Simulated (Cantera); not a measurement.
Cantera with NASA thermochemical tables; ideal gases at 1 bar, condensed phases pure. Values are per mole of reaction as written; species without (g) are pure solids or liquids, kept so even where they would boil at 1 bar. VN, VO: taken at fixed stoichiometry.

3 NO(g) + VO = 2 NO₂(g) + VN, with ΔH° = 9.2 kJ and ΔS° = -153.8 J/K at 300 K.

**Question.** How far is the shortcut ΔG° ≈ ΔH°(300 K) − T·ΔS°(300 K) from the full temperature-dependent value at 900, 1000, 1100, 1200, 1300, 1400, 1500, 1600, 1700, 1800, 1900 K?

**Answer.** 
```csv
T (K),shortcut (kJ),full (kJ),difference (kJ),difference in log10 K
900,147.6,152.7,-5.1,0.30
1000,163.0,169.3,-6.3,0.33
1100,178.4,185.8,-7.4,0.35
1200,193.8,202.4,-8.6,0.38
1300,209.1,219.0,-9.9,0.40
1400,224.5,235.7,-11.1,0.42
1500,239.9,252.3,-12.4,0.43
1600,255.3,269.0,-13.7,0.45
1700,270.7,285.8,-15.1,0.46
1800,286.1,302.5,-16.4,0.48
1900,301.4,319.3,-17.8,0.49
```
The shortcut ignores the heat-capacity change of the reaction.
